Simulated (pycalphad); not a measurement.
An equivalent pycalphad script:

```python
from pycalphad import Database, equilibrium, calculate, variables as v
import numpy as np
db = Database('COST507.tdb')
comps = ['SI', 'TI', 'VA']
phases = ['BCC_A2', 'DIAMOND_A4', 'HCP_A3', 'LIQUID', 'SI2TI', 'SI3TI5', 'SI4TI5', 'SITI', 'SITI3']
eq = equilibrium(db, comps, phases, {v.X('TI'): 0.674, v.T: np.arange(2600, 499, -75), v.P: 101325, v.N: 1}, output=['HM', 'SM'])
```

Computed with pycalphad from the COST 507 light-alloy database (1999), at 1 atm. The database dates from 1999; later assessments differ in places, in temperatures and in the compounds included. Phase fractions are per mole of atoms. Kinetics are ignored, which matters at the lower temperatures.

Results at three of the temperatures:

```
T = 1550.00 K, P = 101325 Pa, N = 1 mol of atoms
G = -140343 J/mol, H = -25125 J/mol, S = 74.33 J/(mol K)  (SER reference)
chemical potentials (J/mol): Si -250999, Ti -86820
phase             fraction      x(Si)      x(Ti)
SI3TI5              0.9001     0.3572     0.6428
BCC_A2              0.0999     0.0445     0.9555
```

```
T = 1250.00 K, P = 101325 Pa, N = 1 mol of atoms
G = -119238 J/mol, H = -36352 J/mol, S = 66.31 J/(mol K)  (SER reference)
chemical potentials (J/mol): Si -233696, Ti -63877
phase             fraction      x(Si)      x(Ti)
SI3TI5              0.6557     0.3659     0.6341
SITI3               0.3443     0.2500     0.7500
```

```
T = 500.00 K, P = 101325 Pa, N = 1 mol of atoms
G = -78505 J/mol, H = -58867 J/mol, S = 39.28 J/(mol K)  (SER reference)
chemical potentials (J/mol): Si -199281, Ti -20087
phase             fraction      x(Si)      x(Ti)
SI3TI5              0.6082     0.3750     0.6250
SITI3               0.3918     0.2500     0.7500
```

Changes of the phase set, refined by bisection:

```json
[
 {"T (K)": "2350.2", "phases above": "liquid", "phases below": "liquid + SI3TI5"},
 {"T (K)": "1613.0", "phases above": "liquid + SI3TI5", "phases below": "bcc + SI3TI5"},
 {"T (K)": "1443.2", "phases above": "bcc + SI3TI5", "phases below": "SI3TI5 + SITI3"}
]
```

Database names, with the compositions (at.%) that they take in these runs: SI3TI5: Ti 63 Si 36; SITI3: Ti 75 Si 25. BCC_A2 is bcc.
